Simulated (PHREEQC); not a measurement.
PHREEQC input (ion-association model, phreeqc.dat):

```
SOLUTION 1
  temp 25
  units mol/kgw
  pH 7 charge
  F 0.2716
  N(-3) 0.0058
  C(4) 1 CO2(g) -3.5
END
```

Output:

```
Initial solution 1.

-----------------------------Solution composition------------------------------

	Elements           Molality       Moles

	C(4)              1.070e-05   1.070e-05  Equilibrium with CO2(g)
	F                 2.716e-01   2.716e-01
	N(-3)             5.800e-03   5.800e-03

----------------------------Description of solution----------------------------

                                       pH  =   1.815      Charge balance
                                       pe  =   4.000
    Specific Conductance (µS/cm,  25°C)  = 6462
                        Density (g/cm³)  =   0.99927
                               Volume (L)  =   1.00627
                        Activity of water  =   0.995
                 Ionic strength (mol/kgw)  =   2.312e-02
                       Mass of water (kg)  =   1.000e+00
                 Total alkalinity (eq/kg)  =  -2.658e-01
                       Total CO2 (mol/kg)  =   1.070e-05
                       Temperature (°C)  =  25.00
                  Electrical balance (eq)  =  -8.515e-11
 Percent error, 100*(Cat-|An|)/(Cat+|An|)  =  -0.00
                               Iterations  =  15
                                  Total H  = 1.113014e+02
                                  Total O  = 5.550624e+01

----------------------------Distribution of species----------------------------

                                               Log       Log       Log    mole V
   Species          Molality    Activity  Molality  Activity     Gamma  cm³/mol

   H+              1.732e-02   1.532e-02    -1.761    -1.815    -0.054      0.00
   OH-             7.656e-13   6.577e-13   -12.116   -12.182    -0.066     -3.97
   H2O             5.551e+01   9.952e-01     1.744    -0.002     0.000     18.07
C(4)          1.070e-05
   CO2             1.070e-05   1.076e-05    -4.970    -4.968     0.002     34.43
   HCO3-           3.579e-10   3.110e-10    -9.446    -9.507    -0.061     24.85
   (CO2)2          2.114e-12   2.125e-12   -11.675   -11.673     0.002     68.87
   CO3-2           1.671e-18   9.522e-19   -17.777   -18.021    -0.244     -4.81
F             2.716e-01
   HF              2.375e-01   2.387e-01    -0.624    -0.622     0.002     12.50
   F-              1.210e-02   1.039e-02    -1.917    -1.983    -0.066     -1.20
   HF2-            1.103e-02   9.519e-03    -1.958    -2.021    -0.064     22.17
H(0)          3.304e-15
   H2              1.652e-15   1.661e-15   -14.782   -14.780     0.002     28.61
N(-3)         5.800e-03
   NH4+            5.800e-03   4.949e-03    -2.237    -2.306    -0.069     18.06
   NH3             1.831e-10   1.841e-10    -9.737    -9.735     0.002     24.42
O(0)          0.000e+00
   O2              0.000e+00   0.000e+00   -62.827   -62.825     0.002     30.40

------------------------------Saturation indices-------------------------------

  Phase               SI** log IAP   log K(298 K,   1 atm)

  CO2(g)           -3.50     -4.97   -1.47  CO2	 Pressure   0.0 atm, phi 1.000
  H2(g)           -11.68    -14.78   -3.10  H2
  H2O(g)           -1.50     -0.00    1.50  H2O
  NH3(g)          -11.53     -9.73    1.80  NH3
  O2(g)           -59.93    -62.82   -2.89  O2

**For a gas, SI = log10(fugacity). Fugacity = pressure * phi / 1 atm.
  For ideal gases, phi = 1.
```

No solid was allowed to form. Rows of some solids may be left out of the saturation table. The pe isn't typed and stays at its default of 4, so the indices of metals, sulfur and redox gases mean little. The printed conductance leaves out ions that have no diffusion coefficient in the database.
